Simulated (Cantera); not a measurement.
Mixture: C2H4 : O2 : N2 = 1 : 3.85 : 14.6 (molar parts), at 750 Torr, adiabatic and at constant volume. Ignition delay is the time to a rise of 400 K.

Cantera simulation using GRI-Mech 3.0 (53 species, 325 reactions); the numbers are that mechanism's predictions, not measurements. GRI-Mech 3.0 was tuned for natural gas; its chemistry of ethylene as a main component is partial and can be far from experiment.

**Question.** What does this change do: 0.023 parts H2 added?

**Answer.** 
```csv
quantity,before,after
delay at 1075 K,13.1 ms,6.48 ms
delay at 1150 K,1.32 ms,0.809 ms
delay at 1225 K,0.242 ms,0.185 ms
delay at 1300 K,0.105 ms,88.6 µs
delay at 1375 K,61.8 µs,55.3 µs
delay at 1450 K,41.5 µs,38.6 µs
apparent activation energy between 1300 and 1450 K,97 kJ/mol,87 kJ/mol
```
